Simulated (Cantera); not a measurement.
## Adiabatic ignition

An adiabatic, constant-volume homogeneous reactor starts with C2H4 : O2 : N2 = 1 : 1.36 : 15 (molar parts), at 1775 K and 1.58 atm.

Cantera simulation using GRI-Mech 3.0 (53 species, 325 reactions); the numbers are that mechanism's predictions, not measurements. GRI-Mech 3.0 was tuned for natural gas; its chemistry of ethylene as a main component is partial and can be far from experiment.

| t (s) | T (K) | P (bar) | x C2H4 | x O2 | x HO2 | x NO2 | x CH2O |
|---|---|---|---|---|---|---|---|
| 2.00e-6 | 1775 | 1.60 | 0.0575 | 0.0783 | 1.14e-6 | <1e-12 | 6.16e-7 |
| 6.11e-6 | 1774 | 1.60 | 0.0567 | 0.0779 | 0.000104 | <1e-12 | 6.31e-5 |
| 1.86e-5 | 2536 | 2.47 | 2.89e-5 | 0.00259 | 9.87e-7 | 1.09e-9 | 4.99e-5 |
| 5.69e-5 | 2621 | 2.57 | 2.41e-6 | 3.29e-6 | 3.06e-9 | 1.70e-9 | 5.86e-6 |
| 0.000174 | 2616 | 2.58 | 7.94e-8 | 2.84e-6 | 2.52e-9 | 2.61e-9 | 7.88e-7 |
| 0.000530 | 2603 | 2.58 | <1e-12 | 4.53e-6 | 3.82e-9 | 3.67e-9 | 7.69e-9 |
| 0.00162 | 2597 | 2.57 | <1e-12 | 6.30e-6 | 5.15e-9 | 2.25e-9 | 7.21e-9 |
| 0.00494 | 2599 | 2.57 | <1e-12 | 6.42e-6 | 5.25e-9 | 1.22e-9 | 7.20e-9 |
| 0.0151 | 2599 | 2.57 | <1e-12 | 6.44e-6 | 5.27e-9 | 1.08e-9 | 7.20e-9 |
| 0.0461 | 2599 | 2.57 | <1e-12 | 6.44e-6 | 5.27e-9 | 1.08e-9 | 7.20e-9 |
| 0.141 | 2599 | 2.57 | <1e-12 | 6.44e-6 | 5.27e-9 | 1.08e-9 | 7.20e-9 |
| 0.429 | 2599 | 2.57 | <1e-12 | 6.44e-6 | 5.27e-9 | 1.08e-9 | 7.20e-9 |
| 1.31 | 2599 | 2.57 | <1e-12 | 6.44e-6 | 5.27e-9 | 1.08e-9 | 7.20e-9 |
| 4.00 | 2599 | 2.57 | <1e-12 | 6.44e-6 | 5.27e-9 | 1.08e-9 | 7.20e-9 |
x: mole fraction; the columns are a selection and need not sum to one.

```
Item                                                                Result
---------------------------------  ---------------------------------------
time of steepest temperature rise                                  14.4 µs
temperature at 4.00 s                                               2599 K
equilibrium temperature                                             2599 K
x(C2H4) at 4.00 s                    <1e-12 (gas-phase equilibrium <1e-12)
x(O2) at 4.00 s                    6.44e-6 (gas-phase equilibrium 6.44e-6)
x(HO2) at 4.00 s                   5.27e-9 (gas-phase equilibrium 5.27e-9)
```
